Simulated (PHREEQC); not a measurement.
# Brine: speciation

Solution (20 °C): 3.7 mol CaCl2, 0.37 mol H3BO3 and 0.058 mol KBr per kg of water. Closed to the air; pH follows from the charge balance.

Model: Pitzer model, pitzer.dat, run in PHREEQC.

Each row changes one thing in this solution. This is a speciation only: nothing precipitates in the calculation.

| case | pH | B3O3(OH)4- (mol/kgw) | B(OH)4- (mol/kgw) | B4O5(OH)4-2 (mol/kgw) | SI of Boric_acid,s (B(OH)3) | SI of Sylvite (KCl) |
|---|---|---|---|---|---|---|
| as made | 2.25 | 0.000168 | 5.99e-6 | 2.39e-7 | +0.18 | -1.37 |
| 0.92 mol/kgw KCl added | 2.27 | 0.000139 | 5.33e-6 | 1.79e-7 | +0.14 | -0.12 |
| CaCl2 replaced by KCl at the same molality | 4.16 | 3.66e-5 | 6.44e-6 | 9.91e-9 | -0.57 | -0.21 |
| CaCl2 from 3.7 to 3.33 mol/kgw | 2.45 | 0.000153 | 6.67e-6 | 1.96e-7 | +0.12 | -1.46 |
| KBr from 0.058 to 0.58 mol/kgw | 2.26 | 0.000129 | 4.71e-6 | 1.50e-7 | +0.11 | -0.37 |
| KBr from 0.058 to 0.0116 mol/kgw | 2.25 | 0.000172 | 6.12e-6 | 2.49e-7 | +0.18 | -2.07 |

Some of these states are supersaturated (in Boric_acid,s, for instance). In brines, pH and single-ion activities rest on the MacInnes convention.
